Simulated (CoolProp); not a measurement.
A single-stage vapour-compression cycle with R1234yf: evaporating at 270.15 K (dew point), condensing at 331.15 K (bubble point), superheat 0 K, subcooling 5 K, compressor efficiency 0.6, no pressure losses. Each further row changes one setting.

Computed with CoolProp (reference Helmholtz-energy equation of state, Lemmon 2022).

| case | cooling COP | pressure ratio | discharge temperature (K) | refrigerating effect (kJ/kg) | volumetric capacity (kJ/m³) |
|---|---|---|---|---|---|
| as stated | 1.75 | 5.51 | 343.3 | 87.0 | 1390 |
| evaporating temperature 275.15 K | 2.01 | 4.64 | 341.9 | 90.3 | 1700 |
| condensing temperature 326.15 K | 2.03 | 4.91 | 337.9 | 94.6 | 1510 |
| subcooling 10 K | 1.90 | 5.51 | 343.3 | 94.7 | 1510 |
| superheat 10 K | 1.81 | 5.51 | 353.4 | 96.1 | 1460 |
| compressor efficiency 0.5 | 1.45 | 5.51 | 351.4 | 87.0 | 1390 |
